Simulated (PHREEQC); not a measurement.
Part of a PHREEQC output (ion-association model, phreeqc.dat) (species under 1e-09 mol/kgw left out):

```
Initial solution 1.

-----------------------------Solution composition------------------------------

	Elements           Molality       Moles

	K                 5.540e-04   5.540e-04
	Na                1.100e-03   1.100e-03
	P                 2.800e-05   2.800e-05
	Si                5.500e-04   5.500e-04

----------------------------Description of solution----------------------------

                                       pH  =   9.817      Charge balance
                                       pe  =   4.000
    Specific Conductance (µS/cm,  71°C)  = 712
                        Density (g/cm³)  =   0.97729
                               Volume (L)  =   1.02337
                        Activity of water  =   1.000
                 Ionic strength (mol/kgw)  =   1.684e-03
                       Mass of water (kg)  =   1.000e+00
                 Total alkalinity (eq/kg)  =   1.626e-03
                       Temperature (°C)  =  71.00
                  Electrical balance (eq)  =  -6.694e-15
 Percent error, 100*(Cat-|An|)/(Cat+|An|)  =  -0.00
                               Iterations  =   8
                                  Total H  = 1.110154e+02
                                  Total O  = 5.550970e+01

----------------------------Distribution of species----------------------------

                                               Log       Log       Log    mole V
   Species          Molality    Activity  Molality  Activity     Gamma  cm³/mol

   OH-             1.170e-03   1.112e-03    -2.932    -2.954    -0.022     -4.26
   H2O             5.551e+01   9.999e-01     1.744    -0.000     0.000     18.44
K             5.540e-04
   K+              5.540e-04   5.268e-04    -3.257    -3.278    -0.022      9.86
   KHPO4-          2.448e-08   2.330e-08    -7.611    -7.633    -0.021     35.70
Na            1.100e-03
   Na+             1.100e-03   1.047e-03    -2.959    -2.980    -0.022     -0.05
   NaHPO4-         4.863e-08   4.629e-08    -7.313    -7.334    -0.021     32.31
P             2.800e-05
   HPO4-2          2.765e-05   2.269e-05    -4.558    -4.644    -0.086      3.72
   PO4-3           2.334e-07   1.487e-07    -6.632    -6.828    -0.196    -29.18
   NaHPO4-         4.863e-08   4.629e-08    -7.313    -7.334    -0.021     32.31
   H2PO4-          4.682e-08   4.458e-08    -7.330    -7.351    -0.021     31.75
   KHPO4-          2.448e-08   2.330e-08    -7.611    -7.633    -0.021     35.70
Si            5.500e-04
   H3SiO4-         4.238e-04   4.031e-04    -3.373    -3.395    -0.022     27.68
   H4SiO4          1.240e-04   1.241e-04    -3.907    -3.906     0.000     49.66
   H2SiO4-2        2.149e-06   1.765e-06    -5.668    -5.753    -0.085     (0)

------------------------------Saturation indices-------------------------------

  Phase               SI** log IAP   log K(344 K,   1 atm)

  Chalcedony       -0.82     -3.91   -3.09  SiO2
  H2(g)           -27.82    -30.96   -3.14  H2
  H2O(g)           -0.50     -0.00    0.50  H2O
  O2(g)           -14.52    -17.61   -3.09  O2
  Quartz           -0.51     -3.91   -3.39  SiO2
  SiO2(a)          -1.52     -3.91   -2.38  SiO2

**For a gas, SI = log10(fugacity). Fugacity = pressure * phi / 1 atm.
  For ideal gases, phi = 1.
```

Question: What share of the Si does its main species hold, and what mean charge does dissolved Si carry?

Answer: H3SiO4- holds 77 % of the Si; over all its species the charge per Si is -0.78.

No solid was allowed to form. Species that the database lacks are ignored. Away from 25 °C the constants follow the database's enthalpies or fits; those with neither stay at their 25 °C values. Rows of some solids may be left out of the saturation table. The pe isn't typed and stays at its default of 4, so the indices of metals, sulfur and redox gases mean little. The printed conductance leaves out ions that have no diffusion coefficient in the database. Solids whose constants lack an enthalpy keep their 25 °C log K in the table.
